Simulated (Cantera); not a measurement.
Input (Python, Cantera) and output of one run.

```python
import numpy as np
import cantera as ct

gas_names = """
    CCL4 TiCL3 TiCL4
""".split()
cond_names = """
    TiCL2(s) TiC(s) TiC(L) C(gr) TiCL4(L)
""".split()


# ... load() reads the species with a 1 bar reference pressure and builds the phases ...
species = {s.name: s for s in load("nasa_gas.yaml", gas_names) + load("nasa_condensed.yaml", cond_names)}
# Each term lists the table entries of one substance; the one whose range holds T is used.
reactions = {
    '7 TiCl2 + CCl4(g) = 6 TiCl3(g) + TiC':
        [(-7, ['TiCL2(s)']), (-1, ['CCL4']), (6, ['TiCL3']), (1, ['TiC(s)', 'TiC(L)'])],
    'C + 2 TiCl4(g) = CCl4(g) + 2 TiCl2':
        [(-1, ['C(gr)']), (-2, ['TiCL4']), (1, ['CCL4']), (2, ['TiCL2(s)'])],
    '2 C + TiCl4 = TiC + CCl4(g)':
        [(-2, ['C(gr)']), (-1, ['TiCL4(L)']), (1, ['TiC(s)', 'TiC(L)']), (1, ['CCL4'])],
}


def pick(names, T):
    return next(species[n] for n in names if species[n].thermo.min_temp <= T <= species[n].thermo.max_temp)


results = []
for label, terms in reactions.items():
    print(label)
    print("     T/K   dH/kJ  dS/(J/K)   dG/kJ   log10 K")
    for T in [400, 425, 450, 475, 500, 525, 550]:
        used = [(nu, pick(names, T)) for nu, names in terms]
        dH = sum(nu * s.thermo.h(T) for nu, s in used) / 1e6
        dS = sum(nu * s.thermo.s(T) for nu, s in used) / 1e3
        dG = dH - T * dS / 1e3
        logK = -dG * 1e6 / (ct.gas_constant * T * np.log(10))
        results.append((label, T, dH, dS, dG, logK, [s.name for _, s in used]))
        print(f"{T:8g} {dH:8.1f} {dS:8.1f} {dG:8.1f} {logK:8.2f}")
```

It prints:

```
7 TiCl2 + CCl4(g) = 6 TiCl3(g) + TiC
     T/K   dH/kJ  dS/(J/K)   dG/kJ   log10 K
     400    274.2    975.5   -115.9    15.14
     425    271.9    969.8   -140.3    17.24
     450    269.6    964.5   -164.4    19.09
     475    267.2    959.4   -188.5    20.73
     500    264.9    954.6   -212.4    22.19
     525    262.5    949.9   -236.2    23.50
     550    260.1    945.4   -259.9    24.68
C + 2 TiCl4(g) = CCl4(g) + 2 TiCl2
     T/K   dH/kJ  dS/(J/K)   dG/kJ   log10 K
     400    402.1   -223.6    491.5   -64.19
     425    402.7   -222.1    497.1   -61.09
     450    403.4   -220.5    502.6   -58.34
     475    404.1   -219.0    508.1   -55.88
     500    404.8   -217.6    513.6   -53.65
     525    405.5   -216.2    519.0   -51.64
     550    406.2   -214.8    524.4   -49.80
2 C + TiCl4 = TiC + CCl4(g)
     T/K   dH/kJ  dS/(J/K)   dG/kJ   log10 K
     400    520.1     58.3    496.8   -64.87
     425    519.2     56.1    495.3   -60.88
     450    518.3     54.0    494.0   -57.34
     475    517.4     52.1    492.6   -54.17
     500    516.5     50.3    491.4   -51.33
     525    515.7     48.6    490.1   -48.76
     550    514.8     47.0    488.9   -46.43
```

Cantera with NASA thermochemical tables; ideal gases at 1 bar, condensed phases pure. TiC: taken at fixed stoichiometry. Condensed species are held in their standard states even where they would react or evaporate.
